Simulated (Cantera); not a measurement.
Feed: 1 mol Pb, 4.5 mol NH3, 19 mol CO, held at 1.10 bar.

Method: chemical equilibrium by Gibbs-energy minimisation in Cantera with the NASA 1993 tables (ideal gas, pure condensed phases). Candidate condensed phases: C, C6H6, C7H8, C8H18, H2O, Pb, PbO, PbO2, Pb3O4; 139 gas species. Rates play no part.

Q: What share of the Pb ends up in condensed phases as a function of T (K), at 948, 998, 1048, 1098, 1148, 1198, 1248, 1298, 1348, 1398, 1448, 1498, 1548, 1598?

A: 
```csv
T (K),Pb condensed (%),as
948,100.0,Pb(l)
998,100.0,Pb(l)
1048,99.9,Pb(l)
1098,99.7,Pb(l)
1148,99.3,Pb(l)
1198,98.4,Pb(l)
1248,96.7,Pb(l)
1298,93.5,Pb(l)
1348,87.8,Pb(l)
1398,78.2,Pb(l)
1448,62.4,Pb(l)
1498,37.3,Pb(l)
1548,0.0,-
1598,0.0,-
```
